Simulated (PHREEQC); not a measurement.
Brine: an equilibrium model

Solution (25 °C): 0.62 mol NaBr, 1.4 mol BaCl2 and 0.00013 mol H4SiO4 per kg of water. Closed to the air; pH follows from the charge balance.

All values are PHREEQC results (Pitzer model, pitzer.dat), not measurements.

**Question.** Give the saturation index SI = log(IAP/K) of Halite (NaCl), SiO2(a) (SiO2), before anything precipitates. Which could form?

**Answer.** Halite -1.63; SiO2(a) -1.11. All of them are undersaturated. (pH 6.30.)

In brines, pH and single-ion activities rest on the MacInnes convention.
